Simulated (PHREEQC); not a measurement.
Part of a PHREEQC output (ion-association model, wateq4f.dat) (species under 1e-09 mol/kgw left out):

```
Initial solution 1.

-----------------------------Solution composition------------------------------

	Elements           Molality       Moles

	F                 7.100e-03   7.100e-03
	Na                2.000e-04   2.000e-04
	P                 6.800e-05   6.800e-05

----------------------------Description of solution----------------------------

                                       pH  =   2.737      Charge balance
                                       pe  =   4.000
                        Activity of water  =   1.000
                 Ionic strength (mol/kgw)  =   2.121e-03
                       Mass of water (kg)  =   1.000e+00
                 Total alkalinity (eq/kg)  =  -6.968e-03
                       Temperature (°C)  =  20.00
                  Electrical balance (eq)  =   9.717e-16
 Percent error, 100*(Cat-|An|)/(Cat+|An|)  =   0.00
                               Iterations  =   9
                                  Total H  = 1.110195e+02
                                  Total O  = 5.550649e+01

----------------------------Distribution of species----------------------------

                                               Log       Log       Log    mole V
   Species          Molality    Activity  Molality  Activity     Gamma  cm³/mol

   H+              1.922e-03   1.833e-03    -2.716    -2.737    -0.021      0.00
   H2O             5.551e+01   9.998e-01     1.744    -0.000     0.000     18.05
F             7.100e-03
   HF              4.850e-03   4.853e-03    -2.314    -2.314     0.000     (0)
   F-              2.030e-03   1.930e-03    -2.692    -2.715    -0.022     (0)
   H2F2            7.330e-05   7.333e-05    -4.135    -4.135     0.000     (0)
   HF2-            3.625e-05   3.445e-05    -4.441    -4.463    -0.022     (0)
   NaF             2.109e-07   2.110e-07    -6.676    -6.676     0.000     (0)
Na            2.000e-04
   Na+             1.998e-04   1.900e-04    -3.699    -3.721    -0.022     (0)
   NaF             2.109e-07   2.110e-07    -6.676    -6.676     0.000     (0)
P             6.800e-05
   H2PO4-          5.477e-05   5.212e-05    -4.261    -4.283    -0.022     (0)
   H3PO4           1.323e-05   1.324e-05    -4.878    -4.878     0.000     (0)
   HPO4-2          2.094e-09   1.716e-09    -8.679    -8.766    -0.087     (0)

------------------------------Saturation indices-------------------------------

  Phase               SI** log IAP   log K(293 K,   1 atm)

  H2(g)           -13.47    -16.60   -3.13  H2
  H2O(g)           -1.64     -0.00    1.64  H2O
  O2(g)           -57.96    -60.82   -2.85  O2

**For a gas, SI = log10(fugacity). Fugacity = pressure * phi / 1 atm.
  For ideal gases, phi = 1.
```

Question: What share of the F does its main species hold, and what mean charge does dissolved F carry?

Answer: HF holds 68 % of the F; over all its species the charge per F is -0.29.

This is a speciation only: nothing precipitates in the calculation. Species that the database lacks are ignored. H3PO4, which wateq4f.dat lacks, is added to it with the constant of phreeqc.dat. Rows of some solids may be left out of the saturation table. The pe isn't typed and stays at its default of 4, so the indices of metals, sulfur and redox gases mean little.
